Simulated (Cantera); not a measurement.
Feed: 1 mol CH₃SiCl₃, a varied amount of C₂H₂, 50 mol H₂, held at 4.28 Torr.

Equilibrium computed with Cantera from the NASA thermochemical tables; the gas is ideal and each condensed phase is pure. Candidate condensed phases: C, C₆H₆, C₇H₈, C₈H₁₈, Si, SiC; 109 gas species. The feed counts by its element totals alone. The tables' values for SiCl₃ are old estimates. The numbers say what is thermodynamically allowed, not how fast it happens.

Stable condensed phases, one row left out:

```
T in °C \ n(C₂H₂) in mol
         0.0055  0.008  0.012  0.017  0.025  0.036  0.053
   2302       A      A      A      A      A      A      A
   2202       A      A      A      A      A      A      A
   2102       B      B      B      B      B      B      B
   2002       B      B      B      B      B      B      B
   1902       C      C      C      C      C      C      C
   1802       D      D      C      C      C      C      C
   1602       D      C      C      C      C      C      C
   1502       C      C      C      C      C      C      C
   1402       C      C      C      C      C      C      C
   1302       C      C      C      C      C      C      C
   1202       C      C      C      C      C      C      C
   1102       C      C      C      C      C      C      C
```

A: gas only; B: C; C: C + SiC; D: SiC.

Question: Give the row for 1702 °C.

Answer: 0.0055: SiC; 0.008: SiC; 0.012: SiC; 0.017: C + SiC; 0.025: C + SiC; 0.036: C + SiC; 0.053: C + SiC.
